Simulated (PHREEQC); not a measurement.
Part of a PHREEQC output (ion-association model, phreeqc.dat) (species under 1e-09 mol/kgw left out):

```
Initial solution 1.

-----------------------------Solution composition------------------------------

	Elements           Molality       Moles

	C(4)              8.600e-05   8.600e-05
	Cl                5.100e-05   5.100e-05
	K                 5.100e-05   5.100e-05
	Na                4.217e-02   4.217e-02
	S(6)              4.200e-02   4.200e-02

----------------------------Description of solution----------------------------

                                       pH  =   1.726      Charge balance
                                       pe  =   4.000
    Specific Conductance (µS/cm,  25°C)  = 11631
                        Density (g/cm³)  =   1.00099
                               Volume (L)  =   1.00406
                        Activity of water  =   0.998
                 Ionic strength (mol/kgw)  =   8.423e-02
                       Mass of water (kg)  =   1.000e+00
                 Total alkalinity (eq/kg)  =  -4.183e-02
                       Total CO2 (mol/kg)  =   8.600e-05
                       Temperature (°C)  =  25.00
                  Electrical balance (eq)  =   8.327e-15
 Percent error, 100*(Cat-|An|)/(Cat+|An|)  =   0.00
                               Iterations  =   9
                                  Total H  = 1.110543e+02
                                  Total O  = 5.567439e+01

----------------------------Distribution of species----------------------------

                                               Log       Log       Log    mole V
   Species          Molality    Activity  Molality  Activity     Gamma  cm³/mol

   H+              2.260e-02   1.881e-02    -1.646    -1.726    -0.080      0.00
   H2O             5.551e+01   9.982e-01     1.744    -0.001     0.000     18.07
C(4)          8.600e-05
   CO2             8.600e-05   8.768e-05    -4.066    -4.057     0.008     34.43
   HCO3-           2.591e-09   2.069e-09    -8.587    -8.684    -0.098     25.12
Cl            5.100e-05
   Cl-             5.100e-05   3.972e-05    -4.292    -4.401    -0.109     18.32
K             5.100e-05
   K+              4.826e-05   3.748e-05    -4.316    -4.426    -0.110      9.22
   KSO4-           2.742e-06   2.190e-06    -5.562    -5.660    -0.098     34.35
Na            4.217e-02
   Na+             4.049e-02   3.219e-02    -1.393    -1.492    -0.100     -1.12
   NaSO4-          1.680e-03   1.341e-03    -2.775    -2.873    -0.098     16.07
S(6)          4.200e-02
   SO4-2           2.109e-02   8.313e-03    -1.676    -2.080    -0.404     15.49
   HSO4-           1.923e-02   1.521e-02    -1.716    -1.818    -0.102     40.51
   NaSO4-          1.680e-03   1.341e-03    -2.775    -2.873    -0.098     16.07
   KSO4-           2.742e-06   2.190e-06    -5.562    -5.660    -0.098     34.35

------------------------------Saturation indices-------------------------------

  Phase               SI** log IAP   log K(298 K,   1 atm)

  CO2(g)           -2.59     -4.06   -1.47  CO2
  H2(g)           -11.50    -14.60   -3.10  H2
  H2O(g)           -1.50     -0.00    1.50  H2O
  Halite           -7.46     -5.89    1.57  NaCl
  O2(g)           -60.29    -63.18   -2.89  O2
  Sylvite          -9.73     -8.83    0.90  KCl

**For a gas, SI = log10(fugacity). Fugacity = pressure * phi / 1 atm.
  For ideal gases, phi = 1.
```

Q: What share of the Na does its main species hold, and what mean charge does dissolved Na carry?

A: Na+ holds 96 % of the Na; over all its species the charge per Na is 0.92.

Precipitation was switched off in this run. Rows of some solids may be left out of the saturation table. The pe isn't typed and stays at its default of 4, so the indices of metals, sulfur and redox gases mean little.
